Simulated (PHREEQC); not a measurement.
PHREEQC input (ion-association model, wateq4f.dat):

```
SOLUTION 1
  temp 75
  units mmol/kgw
  pH 7 charge
  Br 2.8
  Sr 12.4
  Cl 22
  Al 8.47
  Na 8.47
END
```

Output (species under 1e-10 mol/kgw left out):

```
Initial solution 1.

-----------------------------Solution composition------------------------------

	Elements           Molality       Moles

	Al                8.470e-03   8.470e-03
	Br                2.800e-03   2.800e-03
	Cl                2.200e-02   2.200e-02
	Na                8.470e-03   8.470e-03
	Sr                1.240e-02   1.240e-02

----------------------------Description of solution----------------------------

                                       pH  =   7.817      Charge balance
                                       pe  =   4.000
                        Activity of water  =   0.999
                 Ionic strength (mol/kgw)  =   4.567e-02
                       Mass of water (kg)  =   1.000e+00
                 Total alkalinity (eq/kg)  =   3.388e-02
                       Temperature (°C)  =  75.00
                  Electrical balance (eq)  =   8.804e-12
 Percent error, 100*(Cat-|An|)/(Cat+|An|)  =   0.00
                               Iterations  =   4
                                  Total H  = 1.110463e+02
                                  Total O  = 5.554010e+01

----------------------------Distribution of species----------------------------

                                               Log       Log       Log    mole V
   Species          Molality    Activity  Molality  Activity     Gamma  cm³/mol

   OH-             1.596e-05   1.278e-05    -4.797    -4.893    -0.096     (0)
   H+              1.805e-08   1.525e-08    -7.744    -7.817    -0.073      0.00
   H2O             5.551e+01   9.991e-01     1.744    -0.000     0.000     18.48
Al            8.470e-03
   Al(OH)4-        8.454e-03   6.854e-03    -2.073    -2.164    -0.091     (0)
   Al(OH)3         1.567e-05   1.584e-05    -4.805    -4.800     0.005     (0)
   Al(OH)2+        1.463e-07   1.198e-07    -6.835    -6.922    -0.087     (0)
Br            2.800e-03
   Br-             2.800e-03   2.267e-03    -2.553    -2.645    -0.092     (0)
Cl            2.200e-02
   Cl-             2.200e-02   1.765e-02    -1.658    -1.753    -0.096     (0)
Na            8.470e-03
   Na+             8.470e-03   6.881e-03    -2.072    -2.162    -0.090     (0)
Sr            1.240e-02
   Sr+2            1.240e-02   5.611e-03    -1.907    -2.251    -0.344     (0)
   SrOH+           2.312e-08   1.885e-08    -7.636    -7.725    -0.089     (0)

------------------------------Saturation indices-------------------------------

  Phase               SI** log IAP   log K(348 K,   1 atm)

  Al(OH)3(a)        0.30      8.31    8.01  Al(OH)3
  Boehmite          2.69      8.31    5.62  AlOOH
  Diaspore          4.03      8.31    4.28  AlOOH
  Gibbsite          2.60      8.31    5.71  Al(OH)3
  H2(g)           -23.63    -26.97   -3.34  H2
  H2O(g)           -0.40     -0.00    0.40  H2O
  Halite           -5.59     -3.92    1.68  NaCl
  O2(g)           -21.53    -24.62   -3.10  O2

**For a gas, SI = log10(fugacity). Fugacity = pressure * phi / 1 atm.
  For ideal gases, phi = 1.
```

Precipitation was switched off in this run. The solution is supersaturated, for example in Al(OH)3(a), Boehmite (slow to form), so a real one may precipitate; this is no full list. Constants without temperature data keep their 25 °C values here. Rows of some solids may be left out of the saturation table. The pe isn't typed and stays at its default of 4, so the indices of metals, sulfur and redox gases mean little. Solids whose constants lack an enthalpy keep their 25 °C log K in the table.
